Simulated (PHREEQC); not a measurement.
Part of a PHREEQC output (ion-association model, wateq4f.dat) (species under 1e-09 mol/kgw left out):

```
Initial solution 1.

-----------------------------Solution composition------------------------------

	Elements           Molality       Moles

	Cs                5.000e-02   5.000e-02
	F                 7.600e-02   7.600e-02

----------------------------Description of solution----------------------------

                                       pH  =   3.452      Charge balance
                                       pe  =   4.000
                        Activity of water  =   0.998
                 Ionic strength (mol/kgw)  =   5.041e-02
                       Mass of water (kg)  =   1.000e+00
                 Total alkalinity (eq/kg)  =  -2.600e-02
                       Temperature (°C)  =  25.00
                  Electrical balance (eq)  =  -1.979e-13
 Percent error, 100*(Cat-|An|)/(Cat+|An|)  =  -0.00
                               Iterations  =   8
                                  Total H  = 1.110384e+02
                                  Total O  = 5.550622e+01

----------------------------Distribution of species----------------------------

                                               Log       Log       Log    mole V
   Species          Molality    Activity  Molality  Activity     Gamma  cm³/mol

   H+              4.142e-04   3.535e-04    -3.383    -3.452    -0.069      0.00
   H2O             5.551e+01   9.979e-01     1.744    -0.001     0.000     18.07
Cs            5.000e-02
   Cs+             5.000e-02   4.104e-02    -1.301    -1.387    -0.086     (0)
F             7.600e-02
   F-              4.680e-02   3.795e-02    -1.330    -1.421    -0.091     (0)
   HF              1.989e-02   2.012e-02    -1.701    -1.696     0.005     (0)
   HF2-            3.613e-03   2.930e-03    -2.442    -2.533    -0.091     (0)
   H2F2            1.043e-03   1.055e-03    -2.982    -2.977     0.005     (0)

------------------------------Saturation indices-------------------------------

  Phase               SI** log IAP   log K(298 K,   1 atm)

  H2(g)           -14.90    -18.05   -3.15  H2
  H2O(g)           -1.51     -0.00    1.51  H2O
  O2(g)           -53.38    -56.28   -2.89  O2

**For a gas, SI = log10(fugacity). Fugacity = pressure * phi / 1 atm.
  For ideal gases, phi = 1.
```

Q: What share of the F does its main species hold, and what mean charge does dissolved F carry?

A: F- holds 62 % of the F; over all its species the charge per F is -0.66.

This is a speciation only: nothing precipitates in the calculation. Rows of some solids may be left out of the saturation table. The pe isn't typed and stays at its default of 4, so the indices of metals, sulfur and redox gases mean little.
